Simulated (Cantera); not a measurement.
Source: NASA polynomial tables (part measured, part estimated), evaluated in Cantera. Values are per mole of reaction as written; species without (g) are pure solids or liquids, kept so even where they would boil at 1 bar.

ZrO2(g) + 4 N(g) ⇌ 2 N2O(g) + Zr, with ΔH° = -1441.4 kJ and ΔS° = -408.2 J/K at 300 K.

Question: How far is the shortcut ΔG° ≈ ΔH°(300 K) − T·ΔS°(300 K) from the full temperature-dependent value at 1625, 1825, 2025, 2225, 2425, 2625, 2825 K?

Answer: 
```csv
T (K),shortcut (kJ),full (kJ),difference (kJ),difference in log10 K,condensed phases
1625,-778.0,-761.2,-16.8,0.54,Zr(β)
1825,-696.4,-677.6,-18.8,0.54,Zr(β)
2025,-614.7,-594.2,-20.5,0.53,Zr(β)
2225,-533.1,-512.2,-20.9,0.49,Zr(l)
2425,-451.4,-431.6,-19.8,0.43,Zr(l)
2625,-369.8,-351.4,-18.4,0.37,Zr(l)
2825,-288.1,-271.6,-16.5,0.31,Zr(l)
```
The shortcut ignores heat capacities and the phase changes listed.
